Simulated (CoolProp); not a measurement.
The fluid at 293.15 K and 0.424 MPa is throttled through a valve to 0.115 MPa with no heat exchange. The same conditions are run with several fluids, on thermodynamics alone (safety and materials aside).

Computed with CoolProp (reference Helmholtz-energy equation of state of each fluid (propylene: Lemmon 2013; R410A: Lemmon 2003; C3F8 (R218): Lemmon 2006; R22: Kamei 1995; R1123: Akasaka 2020)). Blends and air are pseudo-pure fits.

```
fluid        temperature change (K)  final density (kg/m³)
-----------  ----------------------  ---------------------
propylene                         ?                   2.06
R410A                             ?                      ?
C3F8 (R218)                    -4.7                   9.27
R22                               ?                      ?
R1123                             ?                   3.99
```

Task: Fill in the missing entries.

Result: 
- propylene, temperature change (K): -5.9
- R410A, temperature change (K): -6.9
- R410A, final density (kg/m³): 3.57
- R22, temperature change (K): -7.5
- R22, final density (kg/m³): 4.27
- R1123, temperature change (K): -4.5
